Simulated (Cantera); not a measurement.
What does this Cantera script print?

```python
import numpy as np
import cantera as ct

gas_names = """
    N NO NO2 NO3 N2 N2O O O2 O3 Si SiN SiO SiO2 Si2 Si2N Si3
""".split()
cond_names = """
    Si(cr) Si(L) SiO2(Lqz) SiO2(hqz) SiO2(L) Si2N2O(s) Si3N4(a)
""".split()


# ... load() reads the species with a 1 bar reference pressure and builds the phases ...
atoms = {
    'SiO2': {'Si': 1, 'O': 2},
    'Si': {'Si': 1},
    'N2': {'N': 2},
}
top_T = {'Si2N2O(s)': 2100, 'Si3N4(a)': 2400}  # K; cautious upper limits of use, not melting points


# ... equilibrate(T, P, feed) seeds the gas with the atoms and calls Mixture.equilibrate('TP', solver="vcs", rtol=1e-11, max_steps=5000) ...
results = []
feed = {'SiO2': 1, 'Si': 0.02, 'N2': 9.4}  # mol
for P in [1, 7.2, 52, 370, 2700, 19000, 140000, 1000000]:
    for T in [1475, 1625, 1775, 1925, 2075, 2225, 2375, 2525, 2675, 2825]:
        mix = equilibrate(T, P, feed)
        results.append((T, P, feed, dict(zip(mix.species_names, mix.species_moles))))

for T, P, feed, n in results:
    print(f"{T:7g} {P:10.4g}  " + (" + ".join(c for c in cond_names if n.get(c, 0) > 1e-12) or "gas only"))
```

Result:

```
   1475          1  SiO2(hqz)
   1625          1  SiO2(hqz)
   1775          1  SiO2(L)
   1925          1  gas only
   2075          1  gas only
   2225          1  gas only
   2375          1  gas only
   2525          1  gas only
   2675          1  gas only
   2825          1  gas only
   1475        7.2  SiO2(hqz)
   1625        7.2  SiO2(hqz)
   1775        7.2  SiO2(L)
   1925        7.2  SiO2(L)
   2075        7.2  gas only
   2225        7.2  gas only
   2375        7.2  gas only
   2525        7.2  gas only
   2675        7.2  gas only
   2825        7.2  gas only
   1475         52  SiO2(hqz)
   1625         52  SiO2(hqz)
   1775         52  SiO2(L)
   1925         52  SiO2(L)
   2075         52  SiO2(L)
   2225         52  gas only
   2375         52  gas only
   2525         52  gas only
   2675         52  gas only
   2825         52  gas only
   1475        370  SiO2(hqz) + Si2N2O(s)
   1625        370  SiO2(hqz)
   1775        370  SiO2(L)
   1925        370  SiO2(L)
   2075        370  SiO2(L)
   2225        370  SiO2(L)
   2375        370  gas only
   2525        370  gas only
   2675        370  gas only
   2825        370  gas only
   1475       2700  SiO2(hqz) + Si2N2O(s)
   1625       2700  SiO2(hqz)
   1775       2700  SiO2(L)
   1925       2700  SiO2(L)
   2075       2700  SiO2(L)
   2225       2700  SiO2(L)
   2375       2700  SiO2(L)
   2525       2700  gas only
   2675       2700  gas only
   2825       2700  gas only
   1475    1.9e+04  SiO2(hqz) + Si2N2O(s)
   1625    1.9e+04  SiO2(hqz) + Si2N2O(s)
   1775    1.9e+04  SiO2(L)
   1925    1.9e+04  SiO2(L)
   2075    1.9e+04  SiO2(L)
   2225    1.9e+04  SiO2(L)
   2375    1.9e+04  SiO2(L)
   2525    1.9e+04  SiO2(L)
   2675    1.9e+04  gas only
   2825    1.9e+04  gas only
   1475    1.4e+05  SiO2(hqz) + Si2N2O(s)
   1625    1.4e+05  SiO2(hqz) + Si2N2O(s)
   1775    1.4e+05  SiO2(L) + Si2N2O(s)
   1925    1.4e+05  SiO2(L)
   2075    1.4e+05  SiO2(L)
   2225    1.4e+05  SiO2(L)
   2375    1.4e+05  SiO2(L)
   2525    1.4e+05  SiO2(L)
   2675    1.4e+05  SiO2(L)
   2825    1.4e+05  SiO2(L)
   1475      1e+06  SiO2(hqz) + Si2N2O(s)
   1625      1e+06  SiO2(hqz) + Si2N2O(s)
   1775      1e+06  SiO2(L) + Si2N2O(s)
   1925      1e+06  SiO2(L) + Si2N2O(s)
   2075      1e+06  SiO2(L)
   2225      1e+06  SiO2(L)
   2375      1e+06  SiO2(L)
   2525      1e+06  SiO2(L)
   2675      1e+06  SiO2(L)
   2825      1e+06  SiO2(L)
```

Equilibrium computed with Cantera from the NASA thermochemical tables; the gas is ideal and each condensed phase is pure. N2 is the only nitrogen source here; it is nearly inert below about 1500 K, so the nitride shown seldom forms there in practice. Mutual solubility and eutectic melting of coexisting phases are not modelled. The tables hold silica as quartz up to 1696 K and as liquid above; real silica turns to tridymite and cristobalite and melts near 1996 K.
